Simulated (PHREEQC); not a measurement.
PHREEQC input (ion-association model, wateq4f.dat):

```
SOLUTION 1
  temp 25
  units mol/kgw
  pH 7 charge
  Br 0.0018
  K 0.0018
END
```

Output (species under 1e-10 mol/kgw left out):

```
Initial solution 1.

-----------------------------Solution composition------------------------------

	Elements           Molality       Moles

	Br                1.800e-03   1.800e-03
	K                 1.800e-03   1.800e-03

----------------------------Description of solution----------------------------

                                       pH  =   6.999      Charge balance
                                       pe  =   4.000
                        Activity of water  =   1.000
                 Ionic strength (mol/kgw)  =   1.800e-03
                       Mass of water (kg)  =   1.000e+00
                 Total alkalinity (eq/kg)  =  -6.984e-20
                       Temperature (°C)  =  25.00
                  Electrical balance (eq)  =   2.468e-16
 Percent error, 100*(Cat-|An|)/(Cat+|An|)  =   0.00
                               Iterations  =   3
                                  Total H  = 1.110124e+02
                                  Total O  = 5.550622e+01

----------------------------Distribution of species----------------------------

                                               Log       Log       Log    mole V
   Species          Molality    Activity  Molality  Activity     Gamma  cm³/mol

   H+              1.047e-07   1.002e-07    -6.980    -6.999    -0.019      0.00
   OH-             1.047e-07   9.989e-08    -6.980    -7.000    -0.021     (0)
   H2O             5.551e+01   9.999e-01     1.744    -0.000     0.000     18.07
Br            1.800e-03
   Br-             1.800e-03   1.717e-03    -2.745    -2.765    -0.020     (0)
K             1.800e-03
   K+              1.800e-03   1.717e-03    -2.745    -2.765    -0.021     (0)

------------------------------Saturation indices-------------------------------

  Phase               SI** log IAP   log K(298 K,   1 atm)

  H2(g)           -22.00    -25.15   -3.15  H2
  H2O(g)           -1.51     -0.00    1.51  H2O
  O2(g)           -39.19    -42.08   -2.89  O2

**For a gas, SI = log10(fugacity). Fugacity = pressure * phi / 1 atm.
  For ideal gases, phi = 1.
```

This is a speciation only: nothing precipitates in the calculation. Rows of some solids may be left out of the saturation table. The pe isn't typed and stays at its default of 4, so the indices of metals, sulfur and redox gases mean little.
